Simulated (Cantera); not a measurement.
Input: 1 mol C, 0.61 mol H2, 1.9 mol N2, equilibrated at 83.0 bar.

Cantera equilibrium calculation (NASA polynomials, part measured and part estimated; ideal gas, pure solids and liquids). Candidate condensed phases: C, C6H6, C7H8, C8H18; 110 gas species. Ions and electrons are included (thermal ionisation). The ideal-gas law is rough above about 30 bar. The numbers say what is thermodynamically allowed, not how fast it happens.

Task: Which condensed phases are stable at each of these points (T (K)): 2000, 2250, 2500, 2750, 3000, 3250, 3500, 3750, 4000, 4250, 4500, 4750, 5000?

Result: 
```tsv
T (K)	condensed phases	C condensed (%)
2000	C(graphite)	97.7
2250	C(graphite)	95.3
2500	C(graphite)	90.5
2750	C(graphite)	82.7
3000	C(graphite)	71.7
3250	C(graphite)	57.8
3500	C(graphite)	41.2
3750	C(graphite)	20.5
4000	gas only	0.0
4250	gas only	0.0
4500	gas only	0.0
4750	gas only	0.0
5000	gas only	0.0
```

From 2000 K to 3750 K the condensed part is C(graphite). From 4000 K to 5000 K nothing is condensed.
